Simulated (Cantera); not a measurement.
Input (Python, Cantera):

```python
import numpy as np
import cantera as ct

gas = ct.Solution("gri30.yaml")
gas.TPX = 600, 34000, {'C2H6': 1, 'O2': 5.15, 'N2': 19.4}
flame = ct.FreeFlame(gas, width=0.085)
flame.set_refine_criteria(ratio=3, slope=0.08, curve=0.16)
flame.transport_model = "mixture-averaged"
flame.solve(loglevel=0, auto=True)
z, T = flame.grid, flame.T
thick = (T[-1] - T[0]) / np.gradient(T, z).max()
show = ['C2H6', 'O2', 'NO', 'N2O', 'C2H2', 'CO']
print(f"laminar burning velocity  {flame.velocity[0] * 100:.3f} cm/s")
print(f"burnt temperature         {T[-1]:.1f} K")
print(f"thermal thickness         {thick * 1e3:.4f} mm")
print(f"grid points               {len(z)}")
z0 = z[flame.heat_release_rate.argmax()]
print(f"{'z/mm':>9s}{'T/K':>9s}{'u/(m/s)':>9s}" + "".join(f"{s:>11s}" for s in show))
rows = []
for k in (-3, -2, -1.5, -1, -0.5, -0.25, 0, 0.25, 0.5, 1, 2, 4, 8):
    zz = z0 + k * thick
    rows.append([k * thick, np.interp(zz, z, T), np.interp(zz, z, flame.velocity),
                 *(np.interp(zz, z, flame.X[gas.species_index(s)]) for s in show)])
    print(f"{rows[-1][0] * 1e3:9.3f}{rows[-1][1]:9.1f}{rows[-1][2]:9.3f}" + "".join(f"{x:11.3e}" for x in rows[-1][3:]))
```

It prints:

```
laminar burning velocity  118.685 cm/s
burnt temperature         2064.1 K
thermal thickness         0.9146 mm
grid points               143
     z/mm      T/K  u/(m/s)       C2H6         O2         NO        N2O       C2H2         CO
   -2.744    600.2    1.188  3.912e-02  2.014e-01  4.842e-11  3.531e-13  7.950e-09  4.818e-06
   -1.829    601.8    1.192  3.906e-02  2.011e-01  5.213e-10  5.178e-12  1.071e-07  5.093e-05
   -1.372    607.7    1.206  3.894e-02  2.004e-01  2.413e-09  2.983e-11  5.761e-07  2.264e-04
   -0.915    646.0    1.287  3.812e-02  1.967e-01  1.838e-08  2.851e-10  4.950e-06  1.454e-03
   -0.457    901.8    1.824  2.915e-02  1.734e-01  2.279e-07  3.623e-09  5.480e-05  1.106e-02
   -0.229   1220.5    2.506  1.446e-02  1.430e-01  6.290e-07  1.088e-08  1.542e-04  2.546e-02
    0.000   1548.0    3.220  1.527e-03  1.066e-01  1.355e-06  2.688e-08  2.472e-04  4.151e-02
    0.229   1673.6    3.488  1.217e-05  8.533e-02  2.313e-06  5.183e-08  4.332e-05  4.091e-02
    0.457   1707.2    3.550  1.956e-08  7.693e-02  3.140e-06  7.242e-08  1.365e-06  3.294e-02
    0.915   1749.2    3.618  6.007e-13  7.102e-02  4.495e-06  8.727e-08  1.481e-09  2.204e-02
    1.829   1806.2    3.716  3.790e-19  6.751e-02  6.840e-06  9.304e-08  4.940e-14  1.424e-02
    3.658   1874.8    3.839  1.771e-27  6.569e-02  1.065e-05  1.053e-07  6.071e-21  1.062e-02
    7.317   1944.4    3.964 -3.883e-31  6.439e-02  1.663e-05  1.276e-07  7.753e-25  7.768e-03
```

Cantera simulation using GRI-Mech 3.0 (53 species, 325 reactions); the numbers are that mechanism's predictions, not measurements. Burning velocities carry a grid error of a few per cent, more on coarse grids.
